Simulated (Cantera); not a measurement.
## CHF₃ + Si (fluorocarbon and chlorocarbon gases)

Feed: 1 mol CHF₃, a varied amount of Si, held at 100 Torr.

Equilibrium computed with Cantera from the NASA thermochemical tables; the gas is ideal and each condensed phase is pure. Candidate condensed phases: C, C₆H₆, C₇H₈, C₈H₁₈, Si, SiC; 113 gas species. The tables' values for SiF₂, SiF₃ are old estimates. Rates play no part.

Stable condensed phases:

```
T in °C \ n(Si) in mol
         0.073  0.12  0.19  0.31  0.51  0.83   1.3
   3075      A     A     B     B     B     B     B
   2975      B     B     B     B     B     B     B
   2875      B     B     B     B     B     B     B
   2775      B     B     B     B     B     B     B
   2675      B     B     B     B     B     B     B
   2575      B     B     B     B     B     B     B
   2475      B     B     B     B     B     B     B
   2375      B     B     B     B     B     B     B
   2275      B     B     B     B     B     B     C
   2175      B     B     B     B     B     B     C
   2075      B     B     B     B     B     B     C
   1975      B     B     B     B     B     B     C
```

A: gas only; B: C; C: C + SiC.
